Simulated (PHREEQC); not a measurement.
Spent oxide etchant

Make-up at 25 °C: 0.018 mol/kgw NH4HF2, 0.023 mol/kgw H2SiF6, 0.00021 mol/kgw HBF4 and 0.0009 mol/kgw H2SO4. Closed to the air; pH follows from the charge balance.

The numbers come from PHREEQC with the ion-association model, phreeqc.dat.

### Question
Give the saturation index SI = log(IAP/K) of Quartz (SiO2), Chalcedony (SiO2), SiO2(a) (SiO2), before anything precipitates. Which could form?

### Answer
Quartz -3.61; Chalcedony -4.04; SiO2(a) -4.88. All of them are undersaturated. (pH 1.59.)

SiF6-2 is the database's only silicon fluoride. Real BF4- forms and hydrolyses slowly; the run takes it at equilibrium.
